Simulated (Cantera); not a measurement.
## Reactions in the system H-I-Na-O

Standard-state values (1 bar) from the NASA 1993 polynomials, evaluated with Cantera. Values are per mole of reaction as written; species without (g) are pure solids or liquids, kept so even where they would boil at 1 bar.

2 NaI + 2 H2O(g) = H2O2(g) + 2 Na(g) + 2 HI(g)

```csv
T (K),ΔH° (kJ),ΔS° (J/K),ΔG° (kJ),log10 K,condensed phases
673,1179.3,356.5,939.4,-72.91,NaI(s)
773,1176.3,352.4,904.0,-61.08,NaI(s)
873,1173.2,348.6,868.9,-51.99,NaI(s)
973,1122.4,294.1,836.3,-44.89,NaI(l)
1073,1118.2,290.0,807.1,-39.29,NaI(l)
1173,1114.0,286.2,778.3,-34.66,NaI(l)
1273,1109.8,282.8,749.8,-30.77,NaI(l)
1373,1105.6,279.6,721.7,-27.46,NaI(l)
1473,1101.3,276.6,693.9,-24.61,NaI(l)
1573,1097.0,273.8,666.4,-22.13,NaI(l)
1673,1092.7,271.1,639.1,-19.96,NaI(l)
```
